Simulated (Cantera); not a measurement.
Feed: 1 mol TiCl₄, 1.4 mol H₂O, 4.8 mol N₂, equilibrated at 1398 K and 28.0 Pa.

Method: chemical equilibrium by Gibbs-energy minimisation in Cantera with the NASA 1993 tables (ideal gas, pure condensed phases). Candidate condensed phases: H₂O, NH₄Cl, Ti, TiCl₂, TiCl₃, TiCl₄, TiN, TiO, TiO₂, Ti₂O₃, Ti₃O₅, Ti₄O₇; 38 gas species. Equilibrium is a limit: real reactors are often held back by kinetics, nucleation or transport.

Base state: N₂ 0.603, HCl 0.351, TiCl₄ 0.0298, Cl 0.00808, TiCl₃ 0.00791, H₂ 0.000103, TiOCl₂ 2.52e-5, Cl₂ 2.33e-5 (mole fractions); condensed: TiO₂(rutile).

**Question.** What changes in the equilibrium state with this change: temperature from 1398 K to 2223.15 K?

**Answer.** 
| species | before | after |
|---|---|---|
| N₂ | 0.603 | 0.482 |
| Cl | 0.00808 | 0.234 |
| HCl | 0.351 | 0.149 |
| TiO | <1e-9 | 0.0200 |
| TiCl₄ | 0.0298 | 1.24e-6 |
| H | 2.87e-6 | 0.0681 |
| H₂ | 0.000103 | 0.0316 |
| TiO₂ | <1e-9 | 0.00504 |
| TiCl | <1e-9 | 0.00166 |
| TiOCl | <1e-9 | 0.000821 |
| Ti | <1e-9 | 0.000182 |
| O | <1e-9 | 9.62e-5 |
| TiO₂(rutile), mol | 0.700 | 0 |
| Ti₃O₅(l), mol | 0 | 0.216 |
The tables' values for TiCl₂, TiOCl are old estimates; treat these amounts as uncertain.

**Question.** What changes in the equilibrium state with this change: temperature from 1398 K to 2125 K?

**Answer.** 
```tsv
species	before	after
N₂	0.603	0.515
HCl	0.351	0.205
Cl	0.00808	0.190
H	2.87e-6	0.0371
TiCl₂	2.60e-6	0.0107
TiCl₄	0.0298	9.93e-6
H₂	0.000103	0.0293
TiO	<1e-9	0.00547
TiO₂	<1e-9	0.00134
TiCl	<1e-9	0.000979
TiO₂(rutile), mol	0.700	0
Ti₃O₅(l), mol	0	0.261
```
The tables' values for TiCl₂, TiOCl are old estimates; treat these amounts as uncertain.

**Question.** What changes in the equilibrium state with this change: H₂O from 1.4 to 0.51 mol?

**Answer.** 
```tsv
species	before	after
N₂	0.603	0.721
HCl	0.351	0.153
TiCl₄	0.0298	0.0973
TiCl₃	0.00791	0.0145
Cl	0.00808	0.0144
H₂	0.000103	6.15e-6
Cl₂	2.33e-5	7.40e-5
TiOCl₂	2.52e-5	4.55e-5
TiO₂(rutile), mol	0.700	0.255
```
